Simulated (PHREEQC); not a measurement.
Predominance of Cu at 40 °C: total Cu 1e-05 mol/kgw, in an inert sodium salt; pH is set by adding NaOH or an inert acid, and the ionic strength runs from 0.10 to 0.91 mol/kgw over the map. No CO2 enters from the air. The second axis is log10 of total C(4) in mol/kgw; Cu is present as Cu(2), under 0.21 atm of O2. Only these solids could form: Tenorite, Malachite.  Each point names the form that holds most of the Cu.

All values are PHREEQC results (ion-association model, wateq4f.dat), not measurements.

```
log total C(4) | pH from 4 to 13 in steps of 0.56
    -1 | 2  2  4  4  4  5  3  3  1  1  1  1  1  1  1  1  1
  -1.5 | 2  2  2  4  4  3  3  3  1  1  1  1  1  1  1  1  1
    -2 | 2  2  2  2  2  3  3  1  1  1  1  1  1  1  1  1  1
  -2.5 | 2  2  2  2  2  3  1  1  1  1  1  1  1  1  1  1  1
    -3 | 2  2  2  2  2  1  1  1  1  1  1  1  1  1  1  1  1
  -3.5 | 2  2  2  2  2  1  1  1  1  1  1  1  1  1  1  1  1
    -4 | 2  2  2  2  2  1  1  1  1  1  1  1  1  1  1  1  1
  -4.5 | 2  2  2  2  2  1  1  1  1  1  1  1  1  1  1  1  1
    -5 | 2  2  2  2  2  1  1  1  1  1  1  1  1  1  1  1  1
  -5.5 | 2  2  2  2  2  1  1  1  1  1  1  1  1  1  1  1  1
    -6 | 2  2  2  2  2  1  1  1  1  1  1  1  1  1  1  1  1
  -6.5 | 2  2  2  2  2  1  1  1  1  1  1  1  1  1  1  1  1
    -7 | 2  2  2  2  2  1  1  1  1  1  1  1  1  1  1  1  1
```

Key: 1 = Tenorite (solid), 2 = Cu+2, 3 = Malachite (solid), 4 = CuHCO3+, 5 = CuCO3 (aq).

Phases and species missing from the database can't appear, and slow reactions may keep a real system off this map. At this temperature some constants are extrapolated from 25 °C, and those without enthalpy data are left unchanged.
